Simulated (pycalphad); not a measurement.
All values are pycalphad results on the COST 507 light-alloy database (1999) (1 atm), not direct measurements. The data set is of 1999 and partly superseded. The system is extrapolated from its subsystems; higher-order compounds may be missing.

**Al-5.24Cu-2.33Si (at.%): equilibrium cooling sequence**

| T (K) | phases above | phases below |
|---|---|---|
| 887.5 | LIQUID | FCC_A1 + LIQUID |
| 787.7 | FCC_A1 + LIQUID | ALCU_THETA + FCC_A1 + LIQUID |
| 785.2 | ALCU_THETA + FCC_A1 + LIQUID | ALCU_THETA + DIAMOND_A4 + FCC_A1 |

Changes were sought between steps of 40 K, so a narrower field can be missed.

Database names, with the compositions (at.%) that they take in these runs: ALCU_THETA: Al 67 Cu 32. FCC_A1 is fcc; DIAMOND_A4 is diamond (Si).
